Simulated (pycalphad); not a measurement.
An equivalent pycalphad script:

```python
from pycalphad import Database, equilibrium, calculate, variables as v
import numpy as np
db = Database('COST507.tdb')
comps = ['AL', 'SI', 'C', 'VA']
phases = ['AL4C3', 'AL4SIC4', 'AL8SIC7', 'CSI', 'DIAMOND_A4', 'FCC_A1', 'GRAPHITE', 'LIQUID']
eq = equilibrium(db, comps, phases, {v.X('SI'): 0.0395, v.X('C'): 0.0668, v.T: np.arange(1850, 499, -25), v.P: 101325, v.N: 1}, output=['HM', 'SM'])
```

CALPHAD calculation (pycalphad, COST 507 light-alloy database (1999)), 1 atm. These are 1990s assessments: newer ones move some temperatures and phases. Phase fractions are per mole of atoms.

Results at three of the temperatures:

```
T = 1725.00 K, P = 101325 Pa, N = 1 mol of atoms
G = -102155 J/mol, H = 47241 J/mol, S = 86.61 J/(mol K)  (SER reference)
chemical potentials (J/mol): Al -103617, Si -127514, C -67604
phase             fraction      x(Al)      x(Si)       x(C)
LIQUID              0.8472     0.9522     0.0462     0.0016
AL4C3               0.1528     0.5692     0.0023     0.4286
```

```
T = 1425.00 K, P = 101325 Pa, N = 1 mol of atoms
G = -77069 J/mol, H = 37690 J/mol, S = 80.53 J/(mol K)  (SER reference)
chemical potentials (J/mol): Al -77077, Si -92921, C -67592
phase             fraction      x(Al)      x(Si)       x(C)
LIQUID              0.8442     0.9535     0.0464   3.96e-05
AL4C3               0.1558     0.5695     0.0019     0.4286
```

```
T = 525.00 K, P = 101325 Pa, N = 1 mol of atoms
G = -20222 J/mol, H = 452 J/mol, S = 39.38 J/(mol K)  (SER reference)
chemical potentials (J/mol): Al -16635, Si -11382, C -73437
phase             fraction      x(Al)      x(Si)       x(C)
FCC_A1              0.8175     0.9998   0.000227      1e-14
AL8SIC7             0.1527     0.5000     0.0625     0.4375
DIAMOND_A4          0.0298   4.46e-11     1.0000      1e-14
```

Changes of the phase set, refined by bisection:

```
T (K)                     phases above                   phases below
-------  -----------------------------  -----------------------------
1260.3                  AL4C3 + LIQUID       AL4C3 + AL8SIC7 + LIQUID
1183.6        AL4C3 + AL8SIC7 + LIQUID               AL8SIC7 + LIQUID
911.3                 AL8SIC7 + LIQUID      AL8SIC7 + FCC_A1 + LIQUID
877.7        AL8SIC7 + FCC_A1 + LIQUID      AL4SIC4 + FCC_A1 + LIQUID
850.1        AL4SIC4 + FCC_A1 + LIQUID  AL4SIC4 + DIAMOND_A4 + FCC_A1
698 ± 1  AL4SIC4 + DIAMOND_A4 + FCC_A1  AL8SIC7 + DIAMOND_A4 + FCC_A1
```

Database names, with the compositions (at.%) that they take in these runs: AL4C3: Al 57 C 43; AL8SIC7: Al 50 C 44 Si 6; AL4SIC4: Al 44 C 44 Si 11. FCC_A1 is fcc; DIAMOND_A4 is diamond (Si).
